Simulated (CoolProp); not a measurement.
Properties of CF3OCH3 (HFE-143m) at several states (Tc = 377.9 K, pc = 3.645 MPa, ω = 0.289).

Computed with CoolProp (reference Helmholtz-energy equation of state, Akasaka 2012).

```json
[
 {"T (K)": "307.5", "p (MPa)": "0.111", "phase": "gas", "cv (kJ/(kg K))": "0.8578", "Joule-Thomson coefficient (K/MPa)": "21.76", "fugacity coefficient": "0.9764"},
 {"T (K)": "308.6", "p (MPa)": "0.0113", "phase": "gas", "cv (kJ/(kg K))": "0.8498", "Joule-Thomson coefficient (K/MPa)": "21.41", "fugacity coefficient": "0.9976"},
 {"T (K)": "246.6", "p (MPa)": "0.0215", "phase": "gas", "cv (kJ/(kg K))": "0.7361", "Joule-Thomson coefficient (K/MPa)": "50.92", "fugacity coefficient": "0.9892"},
 {"T (K)": "273.7", "p (MPa)": "0.0453", "phase": "gas", "cv (kJ/(kg K))": "0.7914", "Joule-Thomson coefficient (K/MPa)": "33.42", "fugacity coefficient": "0.9850"}
]
```
